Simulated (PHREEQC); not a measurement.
Synthetic water in mmol/kgw, 50 °C, pH 6.73:

```
constituent           mmol/kgw
--------------------  --------
Na                         168
K                         91.4
Ca                        7.12
Mg                        27.5
Cl                         269
S(6)                      29.2
Alkalinity (meq/kgw)    0.0655
Br                        2.11
Ba                        0.02
Si                       0.266
```

Valence states are taken as typed.

Model: Pitzer model, pitzer.dat, run in PHREEQC.

### Question
The ionic strength comes out as 0.393 mol/kgw. What activity coefficients do Br-, HCO3-, Na+, SO4-2, Ca+2 get?

### Answer
Br- 0.68, HCO3- 0.66, Na+ 0.70, SO4-2 0.13, Ca+2 0.20. Single-ion values are on the MacInnes scale.

No solid was allowed to form. Examples of supersaturated solids here: Barite. Others may be too. Species that the database lacks are ignored. Away from 25 °C the constants follow the database's enthalpies or fits; those with neither stay at their 25 °C values.
